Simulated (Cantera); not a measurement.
Input: 1 mol CHF3, equilibrated at 3023 K and 72000 Pa.

Method: chemical equilibrium by Gibbs-energy minimisation in Cantera with the NASA 1993 tables (ideal gas, pure condensed phases). Candidate condensed phases: C, C6H6, C7H8, C8H18; 95 gas species. The tables' values for C2F4 are old estimates; treat these amounts as uncertain. Gases not in the tables: C2F6 and larger saturated fluorocarbons. Equilibrium is a limit: real reactors are often held back by kinetics, nucleation or transport.

Base state: HF 0.431, CF2 0.263, F 0.260, CF 0.0315, CF3 0.00660, CF4 0.00633, C3 0.000553, H 0.000426 (mole fractions); condensed: C(graphite).

Problem. What changes in the equilibrium state with this change: temperature from 3023 K to 1475 K?

Solution. 
```json
[
 {"species": "HF", "before": "0.431", "after": "0.667"},
 {"species": "CF4", "before": "0.00633", "after": "0.333"},
 {"species": "CF2", "before": "0.263", "after": "1.99e-5"},
 {"species": "F", "before": "0.260", "after": "1.25e-6"},
 {"species": "CF", "before": "0.0315", "after": "<1e-9"},
 {"species": "C3", "before": "0.000553", "after": "<1e-9"},
 {"species": "C2F2", "before": "0.000158", "after": "<1e-9"},
 {"species": "H", "before": "0.000426", "after": "2.86e-9"},
 {"species": "C(graphite), mol", "before": "0.282", "after": "0.500"}
]
```

Problem. What changes in the equilibrium state with this change: pressure from 72000 Pa to 2.00 Pa?

Solution. 
```tsv
species	before	after
F	0.260	0.602
H	0.000426	0.193
C	8.75e-5	0.178
HF	0.431	0.0126
CF2	0.263	2.21e-6
CF	0.0315	0.00413
CF3	0.00660	<1e-9
CF4	0.00633	<1e-9
C2F2	0.000158	<1e-9
C(graphite), mol	0.282	0
```
